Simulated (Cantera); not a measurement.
A Cantera script and what it prints.

```python
import numpy as np
import cantera as ct

gas_names = """
    N2 NH3 FeCL2
""".split()
cond_names = """
    Fe(a) Fe(c) Fe(d) Fe(L) NH4CL(a) NH4CL(b)
""".split()


# ... load() reads the species with a 1 bar reference pressure and builds the phases ...
species = {s.name: s for s in load("nasa_gas.yaml", gas_names) + load("nasa_condensed.yaml", cond_names)}
# Each term lists the table entries of one substance; the one whose range holds T is used.
reactions = {
    'N2(g) + 3 Fe + 6 NH4Cl = 8 NH3(g) + 3 FeCl2(g)':
        [(-1, ['N2']), (-3, ['Fe(a)', 'Fe(c)', 'Fe(d)', 'Fe(L)']), (-6, ['NH4CL(a)', 'NH4CL(b)']), (8, ['NH3']), (3, ['FeCL2'])],
}


def pick(names, T):
    return next(species[n] for n in names if species[n].thermo.min_temp <= T <= species[n].thermo.max_temp)


results = []
for label, terms in reactions.items():
    print(label)
    print("     T/K   dH/kJ  dS/(J/K)   dG/kJ   log10 K")
    for T in [300, 448, 498, 548, 598, 648, 698, 748]:
        used = [(nu, pick(names, T)) for nu, names in terms]
        dH = sum(nu * s.thermo.h(T) for nu, s in used) / 1e6
        dS = sum(nu * s.thermo.s(T) for nu, s in used) / 1e3
        dG = dH - T * dS / 1e3
        logK = -dG * 1e6 / (ct.gas_constant * T * np.log(10))
        results.append((label, T, dH, dS, dG, logK, [s.name for _, s in used]))
        print(f"{T:8g} {dH:8.1f} {dS:8.1f} {dG:8.1f} {logK:8.2f}")
```

It prints:

```
N2(g) + 3 Fe + 6 NH4Cl = 8 NH3(g) + 3 FeCl2(g)
     T/K   dH/kJ  dS/(J/K)   dG/kJ   log10 K
     300   1096.5   1595.6    617.8  -107.57
     448   1063.4   1507.3    388.1   -45.25
     498   1031.4   1437.9    315.3   -33.07
     548   1023.6   1422.9    243.8   -23.24
     598   1014.7   1407.4    173.0   -15.11
     648   1004.6   1391.2    103.1    -8.31
     698    993.3   1374.5     33.9    -2.54
     748    980.8   1357.2    -34.4     2.40
```

Standard-state values (1 bar) from the NASA 1993 polynomials, evaluated with Cantera. Condensed species are held in their standard states even where they would react or evaporate.
